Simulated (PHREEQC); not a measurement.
**Reverse-osmosis permeate**

Model water analysis in mmol/kgw, 25 °C, pH 6.75, pe 9.1:

| constituent | mmol/kgw |
|---|---|
| Na | 0.0851 |
| K | 0.00326 |
| Ca | 0.037 |
| Mg | 0.00179 |
| Cl | 0.107 |
| S(6) | 0.00905 |
| Alkalinity (meq/kgw) | 0.0738 |
| Cu(2) | 0.00015 |

Valence states are taken as typed.

Computed with PHREEQC (ion-association model, wateq4f.dat).

**Question.** Give the saturation index SI = log(IAP/K) of Gypsum (CaSO4:2H2O), Cu(OH)2 (Cu(OH)2), before anything precipitates. Which could form?

**Answer.** Gypsum -4.96; Cu(OH)2 -2.25. All of them are undersaturated. (pH 6.75.)

The database's constant for dissolved Cu(OH)2 is higher than later reviews accept.
